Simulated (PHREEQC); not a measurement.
PHREEQC input (Pitzer model, pitzer.dat):

```
SOLUTION 1
  temp 25
  units mol/kgw
  pH 7 charge
  Cl 17.5
  Ca 4.1
  Fe 2.3
  Li 4.7
END
```

Output (species under 1e-12 mol/kgw left out):

```
Initial solution 1.

-----------------------------Solution composition------------------------------

	Elements           Molality       Moles

	Ca                4.100e+00   4.100e+00
	Cl                1.750e+01   1.750e+01
	Fe                2.300e+00   2.300e+00
	Li                4.700e+00   4.700e+00

----------------------------Description of solution----------------------------

                                       pH  =   3.255      Charge balance
                                       pe  =   4.000
    Specific Conductance (µS/cm,  25°C)  = 139502
                        Density (g/cm³)  =   1.46573
                               Volume (L)  =   1.32755
                        Activity of water  =   0.130
                 Ionic strength (mol/kgw)  =   2.390e+01
                       Mass of water (kg)  =   1.000e+00
                 Total alkalinity (eq/kg)  =   2.438e-16
                       Temperature (°C)  =  25.00
                  Electrical balance (eq)  =  -2.603e-15
 Percent error, 100*(Cat-|An|)/(Cat+|An|)  =  -0.00
                               Iterations  =  30
                         Gamma iterations  =  13
                      Osmotic coefficient  =   3.96341
                         Density of water  =   0.99704
                                  Total H  = 1.110124e+02
                                  Total O  = 5.550622e+01

----------------------------Distribution of species----------------------------

                                                    MacInnes  MacInnes
                                MacInnes       Log       Log       Log    mole V
   Species          Molality    Activity  Molality  Activity     Gamma  cm³/mol

   OH-             1.108e-07   2.364e-12    -6.956   -11.626    -4.671     26.53
   H+              1.108e-07   5.556e-04    -6.956    -3.255     3.700      0.00
   H2O             5.551e+01   1.298e-01     1.744    -0.887     0.000     18.07
Ca            4.100e+00
   Ca+2            4.100e+00   1.000e+03     0.613     6.557     5.944     -7.69
Cl            1.750e+01
   Cl-             1.750e+01   2.129e+01     1.243     1.328     0.085     21.62
Fe            2.300e+00
   Fe+2            2.300e+00   1.000e+03     0.362     5.772     5.410     -7.99
Li            4.700e+00
   Li+             4.700e+00   1.000e+03     0.672     4.460     3.788     -0.81

------------------------------Saturation indices-------------------------------

  Phase               SI** log IAP   log K(298 K,   1 atm)

  H2O(g)           -2.39     -0.89    1.50  H2O
  Portlandite     -11.51    -16.70   -5.19  Ca(OH)2

**For a gas, SI = log10(fugacity). Fugacity = pressure * phi / 1 atm.
  For ideal gases, phi = 1.
```

This is a speciation only: nothing precipitates in the calculation. In brines, pH and single-ion activities rest on the MacInnes convention. Rows of some solids may be left out of the saturation table. The pe isn't typed and stays at its default of 4, so the indices of metals, sulfur and redox gases mean little.
